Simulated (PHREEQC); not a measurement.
PHREEQC input (ion-association model, phreeqc.dat):

```
SOLUTION 1
  temp 25
  units mol/kgw
  pH 7 charge
  Cl 0.4688
  Ca 0.23
  Ba 0.0044
END
```

Output (species under 1e-10 mol/kgw left out):

```
Initial solution 1.

-----------------------------Solution composition------------------------------

	Elements           Molality       Moles

	Ba                4.400e-03   4.400e-03
	Ca                2.300e-01   2.300e-01
	Cl                4.688e-01   4.688e-01

----------------------------Description of solution----------------------------

                                       pH  =   6.830      Charge balance
                                       pe  =   4.000
    Specific Conductance (µS/cm,  25°C)  = 36821
                        Density (g/cm³)  =   1.01840
                               Volume (L)  =   1.00790
                        Activity of water  =   0.988
                 Ionic strength (mol/kgw)  =   7.032e-01
                       Mass of water (kg)  =   1.000e+00
                 Total alkalinity (eq/kg)  =  -1.380e-11
                       Temperature (°C)  =  25.00
                  Electrical balance (eq)  =   1.796e-11
 Percent error, 100*(Cat-|An|)/(Cat+|An|)  =   0.00
                               Iterations  =   2
                                  Total H  = 1.110124e+02
                                  Total O  = 5.550622e+01

----------------------------Distribution of species----------------------------

                                               Log       Log       Log    mole V
   Species          Molality    Activity  Molality  Activity     Gamma  cm³/mol

   H+              1.965e-07   1.480e-07    -6.707    -6.830    -0.123      0.00
   OH-             1.115e-07   6.755e-08    -6.953    -7.170    -0.218     -2.58
   H2O             5.551e+01   9.880e-01     1.744    -0.005     0.000     18.07
Ba            4.400e-03
   Ba+2            4.400e-03   8.652e-04    -2.357    -3.063    -0.706    -10.95
   BaOH+           2.961e-10   1.957e-10    -9.529    -9.708    -0.180     (0)
Ca            2.300e-01
   Ca+2            2.300e-01   5.730e-02    -0.638    -1.242    -0.604    -16.67
   CaOH+           8.464e-08   6.346e-08    -7.072    -7.197    -0.125     (0)
Cl            4.688e-01
   Cl-             4.688e-01   2.945e-01    -0.329    -0.531    -0.202     18.81

------------------------------Saturation indices-------------------------------

  Phase               SI** log IAP   log K(298 K,   1 atm)

  H2(g)           -21.71    -24.81   -3.10  H2
  H2O(g)           -1.51     -0.01    1.50  H2O
  O2(g)           -39.88    -42.77   -2.89  O2

**For a gas, SI = log10(fugacity). Fugacity = pressure * phi / 1 atm.
  For ideal gases, phi = 1.
```

Precipitation was switched off in this run. Ionic strength above about 0.7 mol/kgw puts this run outside the model's range. Rows of some solids may be left out of the saturation table. The pe isn't typed and stays at its default of 4, so the indices of metals, sulfur and redox gases mean little.
